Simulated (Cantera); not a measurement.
Cantera run:

```python
import numpy as np
import cantera as ct

gas_names = """
    H2O2 Ca
""".split()
cond_names = """
    CaO2H2(s)
""".split()


# ... load() reads the species with a 1 bar reference pressure and builds the phases ...
species = {s.name: s for s in load("nasa_gas.yaml", gas_names) + load("nasa_condensed.yaml", cond_names)}
# Each term lists the table entries of one substance; the one whose range holds T is used.
reactions = {
    'H2O2(g) + Ca(g) = Ca(OH)2':
        [(-1, ['H2O2']), (-1, ['Ca']), (1, ['CaO2H2(s)'])],
}


def pick(names, T):
    return next(species[n] for n in names if species[n].thermo.min_temp <= T <= species[n].thermo.max_temp)


results = []
for label, terms in reactions.items():
    print(label)
    print("     T/K   dH/kJ  dS/(J/K)   dG/kJ   log10 K")
    for T in [300, 423, 498, 573, 648, 723, 798, 873]:
        used = [(nu, pick(names, T)) for nu, names in terms]
        dH = sum(nu * s.thermo.h(T) for nu, s in used) / 1e6
        dS = sum(nu * s.thermo.s(T) for nu, s in used) / 1e3
        dG = dH - T * dS / 1e3
        logK = -dG * 1e6 / (ct.gas_constant * T * np.log(10))
        results.append((label, T, dH, dS, dG, logK, [s.name for _, s in used]))
        print(f"{T:8g} {dH:8.1f} {dS:8.1f} {dG:8.1f} {logK:8.2f}")
```

Output:

```
H2O2(g) + Ca(g) = Ca(OH)2
     T/K   dH/kJ  dS/(J/K)   dG/kJ   log10 K
     300  -1027.5   -305.8   -935.8   162.93
     423  -1024.0   -296.0   -898.8   110.99
     498  -1021.5   -290.7   -876.8    91.96
     573  -1019.0   -286.0   -855.2    77.96
     648  -1016.5   -281.9   -833.9    67.22
     723  -1014.0   -278.2   -812.9    58.73
     798  -1011.5   -274.9   -792.1    51.85
     873  -1008.9   -271.8   -771.6    46.17
```

Cantera with NASA thermochemical tables; ideal gases at 1 bar, condensed phases pure. Condensed species are held in their standard states even where they would react or evaporate.
